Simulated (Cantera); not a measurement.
A freely propagating, adiabatic, planar premixed flame of C2H6 : O2 : N2 = 1 : 2.5 : 9.4 (molar parts), equivalence ratio 1.4, unburnt at 300 K and 200000 Pa; mixture-averaged transport, grid criteria slope 0.08 and curve 0.16, no radiation.

Cantera simulation using GRI-Mech 3.0 (53 species, 325 reactions); the numbers are that mechanism's predictions, not measurements. Burning velocities carry a grid error of a few per cent, more on coarse grids.

x: mole fraction of selected species; z is measured from the peak of heat release.

```csv
z (mm),T (K),u (m/s),x C2H6,x O2,x N2O,x NO,x CO2,x C2H
-1.02,300,0.205,0.0774,0.193,<1e-8,<1e-8,8.79e-8,<1e-8
-0.680,303,0.207,0.0771,0.192,<1e-8,<1e-8,4.43e-6,<1e-8
-0.510,317,0.219,0.0764,0.190,<1e-8,<1e-8,4.78e-5,<1e-8
-0.340,433,0.304,0.0729,0.179,<1e-8,5.33e-8,0.000718,<1e-8
-0.170,933,0.681,0.0485,0.127,<1e-8,2.14e-6,0.00686,<1e-8
-0.0849,1347,1.01,0.0199,0.0796,2.10e-8,7.68e-6,0.0151,1.37e-8
0,…,1.32,…,…,…,…,…,…
0.0849,1906,1.46,1.18e-5,0.00973,2.68e-8,2.54e-5,0.0371,2.08e-6
0.170,1967,1.51,…,…,…,…,…,…
0.340,1999,1.53,2.00e-8,0.000271,1.09e-8,5.09e-5,0.0494,3.03e-7
0.680,2012,1.54,<1e-8,2.63e-5,<1e-8,6.47e-5,0.0518,4.45e-8
1.36,2020,1.54,<1e-8,9.91e-6,<1e-8,7.57e-5,0.0521,<1e-8
2.72,2026,1.55,<1e-8,3.96e-6,<1e-8,8.23e-5,0.0520,<1e-8
```

Problem. Some entries are withheld; supply them.

Solution. 
- 0, T (K): 1722
- 0, x C2H6: 0.00125
- 0, x O2: 0.0330
- 0, x N2O: 3.19e-8
- 0, x NO: 1.46e-5
- 0, x CO2: 0.0267
- 0, x C2H: 8.83e-7
- 0.170, x C2H6: 6.73e-7
- 0.170, x O2: 0.00268
- 0.170, x N2O: 1.82e-8
- 0.170, x NO: 3.63e-5
- 0.170, x CO2: 0.0437
- 0.170, x C2H: 1.18e-6
